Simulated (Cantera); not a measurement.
Cantera with NASA thermochemical tables; ideal gases at 1 bar, condensed phases pure. Values are per mole of reaction as written; species without (g) are pure solids or liquids, kept so even where they would boil at 1 bar. VO: taken at fixed stoichiometry.

Question: Between 300 and 1198 K, where is each reaction favourable under standard conditions?
- 2 VO + 3 H2O(g) ⇌ V2O5 + 6 H(g)

Answer: 
- 2 VO + 3 H2O(g) ⇌ V2O5 + 6 H(g): ΔG° is 1294 kJ at 300 K and 1064 kJ at 1198 K; it stays positive (K < 1). ΔH° is 1475 kJ and ΔS° 343 J/K at 1198 K.
